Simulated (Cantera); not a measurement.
Reactions in the system Cl-Cs-H-N

Source: NASA polynomial tables (part measured, part estimated), evaluated in Cantera. Values are per mole of reaction as written; species without (g) are pure solids or liquids, kept so even where they would boil at 1 bar.

4 NH3(g) + 3 CsCl → 3 Cs(g) + N(g) + 3 NH4Cl

| T (K) | ΔH° (kJ) | ΔS° (J/K) | ΔG° (kJ) | log10 K |
|---|---|---|---|---|
| 398 | 1276.6 | -92.9 | 1313.6 | -172.40 |
| 448 | 1280.6 | -83.5 | 1318.0 | -153.67 |
| 498 | 1293.9 | -54.6 | 1321.1 | -138.56 |
| 548 | 1294.8 | -52.7 | 1323.8 | -126.17 |
| 598 | 1296.2 | -50.5 | 1326.3 | -115.85 |
| 648 | 1297.8 | -47.8 | 1328.8 | -107.11 |
| 698 | 1299.8 | -44.8 | 1331.1 | -99.61 |
| 748 | 1290.9 | -56.7 | 1333.3 | -93.11 |
